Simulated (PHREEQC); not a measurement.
PHREEQC input (Pitzer model, pitzer.dat):

```
SOLUTION 1
  temp 25
  units mol/kgw
  pH 7 charge
  Br 2.4
  Na 4.78
  S(6) 1
  Cl 0.38
END
```

Output (species under 1e-12 mol/kgw left out):

```
Initial solution 1.

-----------------------------Solution composition------------------------------

	Elements           Molality       Moles

	Br                2.400e+00   2.400e+00
	Cl                3.800e-01   3.800e-01
	Na                4.780e+00   4.780e+00
	S(6)              1.000e+00   1.000e+00

----------------------------Description of solution----------------------------

                                       pH  =   7.039      Charge balance
                                       pe  =   4.000
    Specific Conductance (µS/cm,  25°C)  = 168000
                        Density (g/cm³)  =   1.27684
                               Volume (L)  =   1.10523
                        Activity of water  =   0.854
                 Ionic strength (mol/kgw)  =   5.780e+00
                       Mass of water (kg)  =   1.000e+00
                 Total alkalinity (eq/kg)  =   4.084e-15
                       Temperature (°C)  =  25.00
                  Electrical balance (eq)  =  -5.084e-10
 Percent error, 100*(Cat-|An|)/(Cat+|An|)  =  -0.00
                               Iterations  =  14
                         Gamma iterations  =   5
                      Osmotic coefficient  =   1.02531
                         Density of water  =   0.99704
                                  Total H  = 1.110124e+02
                                  Total O  = 5.950622e+01

----------------------------Distribution of species----------------------------

                                                    MacInnes  MacInnes
                                MacInnes       Log       Log       Log    mole V
   Species          Molality    Activity  Molality  Activity     Gamma  cm³/mol

   OH-             2.679e-07   9.462e-08    -6.572    -7.024    -0.452      4.43
   H+              4.379e-08   9.133e-08    -7.359    -7.039     0.319      0.00
   H2O             5.551e+01   8.538e-01     1.744    -0.069     0.000     18.07
Br            2.400e+00
   Br-             2.400e+00   1.685e+00     0.380     0.227    -0.154     26.15
Cl            3.800e-01
   Cl-             3.800e-01   2.310e-01    -0.420    -0.636    -0.216     20.06
Na            4.780e+00
   Na+             4.780e+00   4.275e+00     0.679     0.631    -0.048      1.20
S(6)          1.000e+00
   SO4-2           1.000e+00   1.109e-02    -0.000    -1.955    -1.955     26.11
   HSO4-           2.241e-07   9.645e-08    -6.650    -7.016    -0.366     42.02

------------------------------Saturation indices-------------------------------

  Phase               SI** log IAP   log K(298 K,   1 atm)

  H2O(g)           -1.57     -0.07    1.50  H2O
  Halite           -1.59     -0.01    1.58  NaCl
  Mirabilite       -0.14     -1.38   -1.24  Na2SO4:10H2O
  Thenardite       -0.39     -0.69   -0.30  Na2SO4

**For a gas, SI = log10(fugacity). Fugacity = pressure * phi / 1 atm.
  For ideal gases, phi = 1.
```

This is a speciation only: nothing precipitates in the calculation. Rows of some solids may be left out of the saturation table. The pe isn't typed and stays at its default of 4, so the indices of metals, sulfur and redox gases mean little.
